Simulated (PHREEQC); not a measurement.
0.083 mol of Pyrite (FeS2) reacts with 1 kg of water holding 0.0006 mol/kgw Na2SO4 at 25 °C by the database's rate law, with log area 2 (m² per mol), exponents 0.67, 0.5 (O2) and -0.11 (H+). Oxygen alone is held at its pressure in air (log pO2 = -0.68). The system is closed to CO2. The run lets Fe(OH)3(a) precipitate or redissolve, and no other solid.

Equilibrium calculation in PHREEQC: ion-association model, phreeqc.dat.

```csv
time (s),pH,dissolved Fe (mol/kgw),dissolved S (mol/kgw)
100000,3.39,0.000223,0.00105
251000,___,0.000520,___
398000,3.00,0.000797,0.00219
1000000,2.75,0.00186,0.00433
2510000,2.48,___,0.00925
3980000,2.34,0.00656,0.0137
1.00e7,2.08,0.0148,0.0302
2.51e7,1.84,0.0316,0.0639
3.98e7,___,0.0446,0.0898
1.00e8,1.58,0.0746,0.150
```

### Question
What belongs in the gaps?

### Answer

- 251000, pH: 3.13
- 251000, dissolved S (mol/kgw): 0.00164
- 2510000, dissolved Fe (mol/kgw): 0.00432
- 3.98e7, pH: 1.73

Species that the database lacks are ignored.
